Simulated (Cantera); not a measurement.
# Si + N₂O + N₂ + CO₂ (thermal oxidation and active oxidation of silicon)

Charge: 1 mol Si, 0.016 mol N₂O, a varied amount of N₂, 0.046 mol CO₂, equilibrated at 165 Torr.

Method: chemical equilibrium by Gibbs-energy minimisation in Cantera with the NASA 1993 tables (ideal gas, pure condensed phases). Candidate condensed phases: C, Si, SiC, SiO₂, Si₂N₂O, Si₃N₄; 34 gas species. Mutual solubility and eutectic melting of coexisting phases are not modelled. Equilibrium is a limit: real reactors are often held back by kinetics, nucleation or transport.

Stable condensed phases:

```
T in K \ n(N₂) in mol
          25  39  61  96 150 230 360 570 890
   2025    A   A   A   A   A   A   A   A   A
   1925    B   B   B   B   B   B   B   B   B
   1825    C   C   C   B   B   B   B   B   B
   1725    C   C   C   C   C   C   C   C   B
   1625    D   C   C   C   C   C   C   C   C
   1525    E   E   E   E   C   C   C   C   C
   1425    E   E   E   E   E   E   E   E   C
   1325    E   E   E   E   E   E   E   E   E
   1225    E   E   E   E   E   E   E   E   E
   1125    E   E   E   E   E   E   E   E   E
```

A: Si + SiC; B: Si₃N₄; C: Si₂N₂O + Si₃N₄; D: SiC + Si₂N₂O + Si₃N₄; E: C + Si₂N₂O + Si₃N₄.
